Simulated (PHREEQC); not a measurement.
Part of a PHREEQC output (ion-association model, phreeqc.dat) (species under 1e-09 mol/kgw left out):

```
Initial solution 1.

-----------------------------Solution composition------------------------------

	Elements           Molality       Moles

	N(-3)             1.980e-02   1.980e-02
	P                 9.900e-03   9.900e-03

----------------------------Description of solution----------------------------

                                       pH  =   7.329      Charge balance
                                       pe  =   4.000
    Specific Conductance (µS/cm,  70°C)  = 3989
                        Density (g/cm³)  =   0.97856
                               Volume (L)  =   1.02324
                        Activity of water  =   0.999
                 Ionic strength (mol/kgw)  =   2.430e-02
                       Mass of water (kg)  =   1.000e+00
                 Total alkalinity (eq/kg)  =   9.900e-03
                       Temperature (°C)  =  70.00
                  Electrical balance (eq)  =   4.345e-11
 Percent error, 100*(Cat-|An|)/(Cat+|An|)  =   0.00
                               Iterations  =   4
                                  Total H  = 1.111015e+02
                                  Total O  = 5.554582e+01

----------------------------Distribution of species----------------------------

                                               Log       Log       Log    mole V
   Species          Molality    Activity  Molality  Activity     Gamma  cm³/mol

   OH-             4.083e-06   3.448e-06    -5.389    -5.462    -0.074     -4.04
   H+              5.367e-08   4.684e-08    -7.270    -7.329    -0.059      0.00
   H2O             5.551e+01   9.995e-01     1.744    -0.000     0.000     18.43
N(-3)         1.980e-02
   NH4+            1.710e-02   1.433e-02    -1.767    -1.844    -0.077     18.25
   NH3             2.698e-03   2.713e-03    -2.569    -2.567     0.002     24.63
P             9.900e-03
   HPO4-2          7.197e-03   3.815e-03    -2.143    -2.419    -0.276      4.49
   H2PO4-          2.702e-03   2.312e-03    -2.568    -2.636    -0.068     32.00
   PO4-3           3.560e-07   8.020e-08    -6.449    -7.096    -0.647    -27.54
   H3PO4           2.527e-08   2.541e-08    -7.597    -7.595     0.002     48.89

------------------------------Saturation indices-------------------------------

  Phase               SI** log IAP   log K(343 K,   1 atm)

  H2(g)           -22.84    -25.98   -3.14  H2
  H2O(g)           -0.52     -0.00    0.51  H2O
  NH3(g)           -3.57     -2.57    1.00  NH3
  O2(g)           -24.72    -27.81   -3.09  O2

**For a gas, SI = log10(fugacity). Fugacity = pressure * phi / 1 atm.
  For ideal gases, phi = 1.
```

Problem. What share of the N does its main species hold, and what mean charge does dissolved N carry?

Solution. NH4+ holds 86 % of the N; over all its species the charge per N is 0.86.

This is a speciation only: nothing precipitates in the calculation. Away from 25 °C the constants follow the database's enthalpies or fits; those with neither stay at their 25 °C values. Rows of some solids may be left out of the saturation table. The pe isn't typed and stays at its default of 4, so the indices of metals, sulfur and redox gases mean little. Solids whose constants lack an enthalpy keep their 25 °C log K in the table.
